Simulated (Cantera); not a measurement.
A closed system holds: 1 mol CO, 0.05 mol NH3, 0.39 mol H2, equilibrated at 2300000 Pa.

These are equilibrium values from Cantera (NASA tables, ideal gas, pure condensed phases), not measurements of a reactor. Candidate condensed phases: C, C6H6, C7H8, C8H18, H2O; 136 gas species. Equilibrium is a limit: real reactors are often held back by kinetics, nucleation or transport. All values below are at 2050 °C.

Base state: CO 0.670, H2 0.310, N2 0.0164, H 0.00126, H2O 0.000792, HCN 0.000739, CO2 0.000301, CH4 0.000107 (mole fractions); condensed: gas only.

Problem. What changes in the equilibrium state with this change: pressure from 2300000 Pa to 133 Pa?

Solution. 
```csv
species,before,after
CO,0.670,0.624
H2,0.310,0.220
H,0.00126,0.140
N2,0.0164,0.0156
CH4,0.000107,<1e-9
C2H2 (acetylene),8.36e-5,4.34e-9
H2O,0.000792,3.55e-6
CO2,0.000301,1.77e-6
```

Problem. What changes in the equilibrium state with this change: CO replaced by C6H6?

Solution. 
```
species             before     after
----------------  --------  --------
H2                   0.310     0.979
N2                  0.0164   0.00542
C2H2 (acetylene)   8.36e-5   0.00474
CO                   0.670         0
H2O               0.000792         0
CO2               0.000301         0
C2H4               8.52e-7  0.000153
C(graphite), mol         0      5.94
```
